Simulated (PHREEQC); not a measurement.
Solution (25 °C): 1.5 mmol/kgw KH2PO4, 0.77 mmol/kgw KOH and 0.17 mmol/kgw KCl. Closed to the air; pH follows from the charge balance.

Computed with PHREEQC (ion-association model, wateq4f.dat).

Each row changes one thing in this solution. This is a speciation only: nothing precipitates in the calculation.

| case | pH | ionic strength (mol/kgw) | HPO4-2 (mol/kgw) | H2PO4- (mol/kgw) | KHPO4- (mol/kgw) | H3PO4 (mol/kgw) |
|---|---|---|---|---|---|---|
| as made | 7.15 | 0.00320 | 0.000767 | 0.000730 | 2.85e-6 | 7.17e-9 |
| 1.8e-05 mol/kgw CsI added | 7.15 | 0.00322 | 0.000767 | 0.000730 | 2.85e-6 | 7.18e-9 |
| KCl from 0.00017 to 0.000255 mol/kgw | 7.15 | 0.00329 | 0.000767 | 0.000730 | 2.94e-6 | 7.19e-9 |
| KOH from 0.00077 to 0.000385 mol/kgw | (withheld) | 0.00244 | 0.000384 | 0.00112 | 1.24e-6 | 3.29e-8 |
| diluted 5-fold with water | (withheld) | 0.000642 | 0.000154 | 0.000146 | 1.30e-7 | 1.34e-9 |
| KCl from 0.00017 to 3.4e-05 mol/kgw | 7.15 | 0.00307 | 0.000767 | 0.000730 | 2.71e-6 | 7.16e-9 |

Question: What belongs in the gaps?

Answer: 
- KOH from 0.00077 to 0.000385 mol/kgw, pH: 6.67
- diluted 5-fold with water, pH: 7.19

H3PO4, which wateq4f.dat lacks, is added to it with the constant of phreeqc.dat.
